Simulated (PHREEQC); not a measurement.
PHREEQC input (Pitzer model, pitzer.dat):

```
SOLUTION 1
  temp 25
  units mol/kgw
  pH 7 charge
  Cl 0.22
  Ca 0.11
  Br 0.31
  K 0.31
END
```

Output:

```
Initial solution 1.

-----------------------------Solution composition------------------------------

	Elements           Molality       Moles

	Br                3.100e-01   3.100e-01
	Ca                1.100e-01   1.100e-01
	Cl                2.200e-01   2.200e-01
	K                 3.100e-01   3.100e-01

----------------------------Description of solution----------------------------

                                       pH  =   6.889      Charge balance
                                       pe  =   4.000
    Specific Conductance (µS/cm,  25°C)  = 49290
                        Density (g/cm³)  =   1.03248
                               Volume (L)  =   1.01609
                        Activity of water  =   0.985
                 Ionic strength (mol/kgw)  =   6.400e-01
                       Mass of water (kg)  =   1.000e+00
                 Total alkalinity (eq/kg)  =   2.163e-15
                       Temperature (°C)  =  25.00
                  Electrical balance (eq)  =   2.518e-12
 Percent error, 100*(Cat-|An|)/(Cat+|An|)  =   0.00
                               Iterations  =   5
                         Gamma iterations  =   3
                      Osmotic coefficient  =   0.89409
                         Density of water  =   0.99704
                                  Total H  = 1.110124e+02
                                  Total O  = 5.550622e+01

----------------------------Distribution of species----------------------------

                                                    MacInnes  MacInnes
                                MacInnes       Log       Log       Log    mole V
   Species          Molality    Activity  Molality  Activity     Gamma  cm³/mol

   OH-             1.596e-07   7.712e-08    -6.797    -7.113    -0.316     -2.69
   H+              1.596e-07   1.293e-07    -6.797    -6.889    -0.092      0.00
   H2O             5.551e+01   9.848e-01     1.744    -0.007     0.000     18.07
Br            3.100e-01
   Br-             3.100e-01   2.014e-01    -0.509    -0.696    -0.187     25.31
Ca            1.100e-01
   Ca+2            1.100e-01   2.664e-02    -0.959    -1.574    -0.616    -16.72
Cl            2.200e-01
   Cl-             2.200e-01   1.391e-01    -0.658    -0.857    -0.199     18.77
K             3.100e-01
   K+              3.100e-01   2.033e-01    -0.509    -0.692    -0.183      9.64

------------------------------Saturation indices-------------------------------

  Phase               SI** log IAP   log K(298 K,   1 atm)

  H2O(g)           -1.51     -0.01    1.50  H2O
  Portlandite     -10.61    -15.80   -5.19  Ca(OH)2
  Sylvite          -2.45     -1.55    0.90  KCl

**For a gas, SI = log10(fugacity). Fugacity = pressure * phi / 1 atm.
  For ideal gases, phi = 1.
```

No solid was allowed to form. Complexes and solids missing from the database can't appear. Rows of some solids may be left out of the saturation table. The pe isn't typed and stays at its default of 4, so the indices of metals, sulfur and redox gases mean little.
